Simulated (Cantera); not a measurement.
Cantera run:

```python
import numpy as np
import cantera as ct

gas_names = """
    Fe FeO N NO NO2 NO3 N2 N2O O O2 O3 S SN SO SO2 SO3 S2 S2O S8
""".split()
cond_names = """
    Fe(a) Fe(c) Fe(d) Fe(L) FeO(s) FeO(L) FeS(a) FeS(b) FeS(c) FeS(L) FeSO4(s) FeS2(s) Fe2O3(s)
    Fe2S3O12(s) Fe3O4(s) S(cr1) S(cr2) S(L)
""".split()


# ... load() reads the species with a 1 bar reference pressure and builds the phases ...
atoms = {
    'FeS': {'Fe': 1, 'S': 1},
    'O2': {'O': 2},
    'N2': {'N': 2},
}
top_T = {'FeSO4(s)': 950, 'FeS2(s)': 1010, 'Fe2O3(s)': 1830, 'Fe2S3O12(s)': 1100, 'Fe3O4(s)': 1870}  # K; cautious upper limits of use, not melting points


# ... equilibrate(T, P, feed) seeds the gas with the atoms and calls Mixture.equilibrate('TP', solver="vcs", rtol=1e-11, max_steps=5000) ...
results = []
P = 101325  # Pa
for T in [925, 975, 1025, 1075, 1125, 1175, 1225, 1275, 1325]:
    for m in [0.33, 0.46, 0.6, 0.74, 0.87, 1, 1.1, 1.3, 1.4, 1.6, 1.7, 1.8]:
        feed = {'FeS': 1, 'O2': m, 'N2': 5.5}  # mol
        mix = equilibrate(T, P, feed)
        results.append((T, P, feed, dict(zip(mix.species_names, mix.species_moles))))

for T, P, feed, n in results:
    print(f"{T:7g} {feed['O2']:10.4g}  " + (" + ".join(c for c in cond_names if n.get(c, 0) > 1e-12) or "gas only"))
```

Output:

```
    925       0.33  FeS(c) + Fe3O4(s)
    925       0.46  FeS(c) + Fe3O4(s)
    925        0.6  FeS(c) + Fe3O4(s)
    925       0.74  FeS(c) + Fe3O4(s)
    925       0.87  FeS(c) + Fe3O4(s)
    925          1  FeS(c) + Fe3O4(s)
    925        1.1  FeS(c) + Fe3O4(s)
    925        1.3  FeS(c) + Fe3O4(s)
    925        1.4  FeS(c) + Fe3O4(s)
    925        1.6  FeS(c) + Fe3O4(s)
    925        1.7  Fe2O3(s) + Fe3O4(s)
    925        1.8  Fe2O3(s)
    975       0.33  FeS(c) + Fe3O4(s)
    975       0.46  FeS(c) + Fe3O4(s)
    975        0.6  FeS(c) + Fe3O4(s)
    975       0.74  FeS(c) + Fe3O4(s)
    975       0.87  FeS(c) + Fe3O4(s)
    975          1  FeS(c) + Fe3O4(s)
    975        1.1  FeS(c) + Fe3O4(s)
    975        1.3  FeS(c) + Fe3O4(s)
    975        1.4  FeS(c) + Fe3O4(s)
    975        1.6  FeS(c) + Fe3O4(s)
    975        1.7  Fe2O3(s) + Fe3O4(s)
    975        1.8  Fe2O3(s)
   1025       0.33  FeS(c) + Fe3O4(s)
   1025       0.46  FeS(c) + Fe3O4(s)
   1025        0.6  FeS(c) + Fe3O4(s)
   1025       0.74  FeS(c) + Fe3O4(s)
   1025       0.87  FeS(c) + Fe3O4(s)
   1025          1  FeS(c) + Fe3O4(s)
   1025        1.1  FeS(c) + Fe3O4(s)
   1025        1.3  FeS(c) + Fe3O4(s)
   1025        1.4  FeS(c) + Fe3O4(s)
   1025        1.6  Fe3O4(s)
   1025        1.7  Fe2O3(s) + Fe3O4(s)
   1025        1.8  Fe2O3(s)
   1075       0.33  FeS(c) + Fe3O4(s)
   1075       0.46  FeS(c) + Fe3O4(s)
   1075        0.6  FeS(c) + Fe3O4(s)
   1075       0.74  FeS(c) + Fe3O4(s)
   1075       0.87  FeS(c) + Fe3O4(s)
   1075          1  FeS(c) + Fe3O4(s)
   1075        1.1  FeS(c) + Fe3O4(s)
   1075        1.3  FeS(c) + Fe3O4(s)
   1075        1.4  FeS(c) + Fe3O4(s)
   1075        1.6  Fe3O4(s)
   1075        1.7  Fe2O3(s) + Fe3O4(s)
   1075        1.8  Fe2O3(s)
   1125       0.33  FeS(c) + Fe3O4(s)
   1125       0.46  FeS(c) + Fe3O4(s)
   1125        0.6  FeS(c) + Fe3O4(s)
   1125       0.74  FeS(c) + Fe3O4(s)
   1125       0.87  FeS(c) + Fe3O4(s)
   1125          1  FeS(c) + Fe3O4(s)
   1125        1.1  FeS(c) + Fe3O4(s)
   1125        1.3  FeS(c) + Fe3O4(s)
   1125        1.4  FeS(c) + Fe3O4(s)
   1125        1.6  Fe3O4(s)
   1125        1.7  Fe2O3(s) + Fe3O4(s)
   1125        1.8  Fe2O3(s)
   1175       0.33  FeS(c) + Fe3O4(s)
   1175       0.46  FeS(c) + Fe3O4(s)
   1175        0.6  FeS(c) + Fe3O4(s)
   1175       0.74  FeS(c) + Fe3O4(s)
   1175       0.87  FeS(c) + Fe3O4(s)
   1175          1  FeS(c) + Fe3O4(s)
   1175        1.1  FeS(c) + Fe3O4(s)
   1175        1.3  FeS(c) + Fe3O4(s)
   1175        1.4  FeS(c) + Fe3O4(s)
   1175        1.6  Fe3O4(s)
   1175        1.7  Fe2O3(s) + Fe3O4(s)
   1175        1.8  Fe2O3(s)
   1225       0.33  FeS(c) + Fe3O4(s)
   1225       0.46  FeS(c) + Fe3O4(s)
   1225        0.6  FeS(c) + Fe3O4(s)
   1225       0.74  FeS(c) + Fe3O4(s)
   1225       0.87  FeS(c) + Fe3O4(s)
   1225          1  FeS(c) + Fe3O4(s)
   1225        1.1  FeS(c) + Fe3O4(s)
   1225        1.3  FeS(c) + Fe3O4(s)
   1225        1.4  FeS(c) + Fe3O4(s)
   1225        1.6  Fe3O4(s)
   1225        1.7  Fe2O3(s) + Fe3O4(s)
   1225        1.8  Fe2O3(s)
   1275       0.33  FeS(c) + Fe3O4(s)
   1275       0.46  FeS(c) + Fe3O4(s)
   1275        0.6  FeS(c) + Fe3O4(s)
   1275       0.74  FeS(c) + Fe3O4(s)
   1275       0.87  FeS(c) + Fe3O4(s)
   1275          1  FeS(c) + Fe3O4(s)
   1275        1.1  FeS(c) + Fe3O4(s)
   1275        1.3  FeS(c) + Fe3O4(s)
   1275        1.4  FeS(c) + Fe3O4(s)
   1275        1.6  Fe3O4(s)
   1275        1.7  Fe2O3(s) + Fe3O4(s)
   1275        1.8  Fe2O3(s)
   1325       0.33  FeO(s) + FeS(c)
   1325       0.46  FeO(s) + FeS(c)
   1325        0.6  FeS(c) + Fe3O4(s)
   1325       0.74  FeS(c) + Fe3O4(s)
   1325       0.87  FeS(c) + Fe3O4(s)
   1325          1  FeS(c) + Fe3O4(s)
   1325        1.1  FeS(c) + Fe3O4(s)
   1325        1.3  FeS(c) + Fe3O4(s)
   1325        1.4  FeS(c) + Fe3O4(s)
   1325        1.6  Fe3O4(s)
   1325        1.7  Fe2O3(s) + Fe3O4(s)
   1325        1.8  Fe2O3(s)
```

Method: chemical equilibrium by Gibbs-energy minimisation in Cantera with the NASA 1993 tables (ideal gas, pure condensed phases). Metal and sulfide melt together well below either melting point, which pure phases cannot show. Mutual solubility and eutectic melting of coexisting phases are not modelled. The tables' stoichiometric FeO is somewhat more stable than real wüstite, so its field is too wide. FeO, FeS: taken at fixed stoichiometry.
